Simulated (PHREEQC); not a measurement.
Acid rinse or clean: speciation

A solution holds 0.021 mmol/kgw HCl, 0.67 mmol/kgw CuSO4 and 0.00095 mmol/kgw MnSO4, at 60 °C. Closed to the air; pH follows from the charge balance.

All values are PHREEQC results (ion-association model, wateq4f.dat), not measurements.

Problem. Give the saturation index SI = log(IAP/K) of Tenorite (CuO), Cu(OH)2 (Cu(OH)2), Chalcanthite (CuSO4:5H2O), Atacamite (Cu2(OH)3Cl), before anything precipitates. Which could form?

Solution. Tenorite -0.34; Cu(OH)2 -1.36; Chalcanthite -4.10; Atacamite -3.10. All of them are undersaturated. (pH 4.71.)

Constants without temperature data keep their 25 °C values here.
